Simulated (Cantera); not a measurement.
Input: 1 mol SiC, a varied amount of H2, at 0.405 Torr.

Equilibrium computed with Cantera from the NASA thermochemical tables; the gas is ideal and each condensed phase is pure. Candidate condensed phases: C, C6H6, C7H8, C8H18, Si, SiC; 87 gas species. Kinetics and transport are ignored.

Problem. What condenses at these points (T in °C, n(H2) in mol): (2327, 0.14); (2627, 0.41); (1877, 0.41); (1127, 2); (1727, 0.41); (1577, 0.69); (2327, 3.4)?

Solution. 
```csv
T (°C),n(H2) in mol,condensed phases,Si condensed (%)
2327,0.14,C,0.0
2627,0.41,gas only,0.0
1877,0.41,C + SiC,97.9
1127,2,SiC,100.0
1727,0.41,C + SiC,99.8
1577,0.69,SiC,100.0
2327,3.4,C,0.0
```
